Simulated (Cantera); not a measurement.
What does this Cantera script print?

```python
import numpy as np
import cantera as ct

gas = ct.Solution("gri30.yaml")
gas.TPX = 1700, 77000, {'C2H4': 1, 'O2': 3, 'N2': 11.3}
reactor = ct.IdealGasConstPressureReactor(gas, energy="on", clone=False)
net = ct.ReactorNet([reactor])
net.rtol, net.atol = 1e-08, 1e-16
show = ['C2H4', 'O2', 'C2H2', 'N2O', 'CH2', 'CH4', 'HCN']
times = np.geomspace(1e-06, 5, 12)

steps = ct.SolutionArray(gas, extra=["t"])
rows = []
print(f"{'t/s':>10s}{'T/K':>9s}{'P/Pa':>11s}" + "".join(f"{s:>11s}" for s in show))
for t in times:
    while net.time < t:
        t_next = net.step()
        steps.append(gas.state, t=t_next)
    rows.append([np.interp(t, steps.t, y) for y in (steps.T, steps.P, *steps(*show).X.T)])
    print(f"{t:10.3e}{rows[-1][0]:9.1f}{rows[-1][1]:11.4g}" + "".join(f"{x:11.3e}" for x in rows[-1][2:]))
rate = np.gradient(steps.T, steps.t)
print("integrator steps:", len(steps.t))
if steps.T.max() > steps.T[0] + 200:
    print(f"time of steepest temperature rise: {steps.t[rate.argmax()]:.4e} s")
gas.TPX = 1700, 77000, {'C2H4': 1, 'O2': 3, 'N2': 11.3}
gas.equilibrate("HP")
print(f"equilibrium (HP): T = {gas.T:.1f} K  " + "  ".join(f"{s} {gas[s].X[0]:.3e}" for s in show))
```

It prints:

```
       t/s      T/K       P/Pa       C2H4         O2       C2H2        N2O        CH2        CH4        HCN
 1.000e-06   1700.0    7.7e+04  6.535e-02  1.961e-01  1.076e-05  9.816e-13  4.954e-12  1.310e-10  9.315e-17
 4.064e-06   1699.8    7.7e+04  6.531e-02  1.961e-01  4.410e-05  6.718e-12  2.475e-10  1.846e-08  3.588e-15
 1.652e-05   1757.7    7.7e+04  4.940e-02  1.794e-01  2.238e-03  1.043e-08  4.240e-05  2.143e-04  2.103e-08
 6.714e-05   2648.5    7.7e+04  4.591e-24  3.559e-02  1.115e-18  1.903e-07  1.264e-14  3.335e-16  9.585e-11
 2.729e-04   2800.1    7.7e+04  1.113e-23  3.262e-02  3.920e-18  3.745e-07  2.934e-14  8.047e-16  4.596e-10
 1.109e-03   2856.1    7.7e+04  1.978e-23  2.894e-02  7.161e-18  5.566e-07  4.356e-14  1.400e-15  1.604e-09
 4.508e-03   2852.6    7.7e+04  2.103e-23  2.748e-02  7.424e-18  6.130e-07  4.355e-14  1.476e-15  2.115e-09
 1.832e-02   2852.6    7.7e+04  2.104e-23  2.747e-02  7.427e-18  6.136e-07  4.355e-14  1.477e-15  2.120e-09
 7.447e-02   2852.6    7.7e+04  2.104e-23  2.747e-02  7.427e-18  6.136e-07  4.355e-14  1.477e-15  2.120e-09
 3.027e-01   2852.6    7.7e+04  2.104e-23  2.747e-02  7.427e-18  6.136e-07  4.355e-14  1.477e-15  2.120e-09
 1.230e+00   2852.6    7.7e+04  2.104e-23  2.747e-02  7.427e-18  6.136e-07  4.355e-14  1.477e-15  2.120e-09
 5.000e+00   2852.6    7.7e+04  2.104e-23  2.747e-02  7.427e-18  6.136e-07  4.355e-14  1.477e-15  2.120e-09
integrator steps: 1448
time of steepest temperature rise: 2.2315e-05 s
equilibrium (HP): T = 2852.6 K  C2H4 2.340e-23  O2 2.747e-02  C2H2 7.770e-18  N2O 6.136e-07  CH2 4.626e-14  CH4 2.019e-15  HCN 2.120e-09
```

Computed with Cantera and GRI-Mech 3.0 (53 species, 325 reactions). GRI-Mech 3.0 was tuned for natural gas; its chemistry of ethylene as a main component is partial and can be far from experiment.
